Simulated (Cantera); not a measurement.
Standard-state values (1 bar) from the NASA 1993 polynomials, evaluated with Cantera. Values are per mole of reaction as written; species without (g) are pure solids or liquids, kept so even where they would boil at 1 bar.

Task: Between 1275 and 1650 K, where is each reaction favourable under standard conditions?
- NF3(g) + 2 Al → AlF3(g) + AlN
- 2 NF3(g) + 2 Al → 2 AlF3(g) + N2(g)

Result: 
- NF3(g) + 2 Al → AlF3(g) + AlN: ΔG° is -1352 kJ at 1275 K and -1329 kJ at 1650 K; it stays negative (K > 1). ΔH° is -1435 kJ and ΔS° -64 J/K at 1650 K.
- 2 NF3(g) + 2 Al → 2 AlF3(g) + N2(g): ΔG° is -2346 kJ at 1275 K and -2387 kJ at 1650 K; it stays negative (K > 1). ΔH° is -2213 kJ and ΔS° 105 J/K at 1650 K.
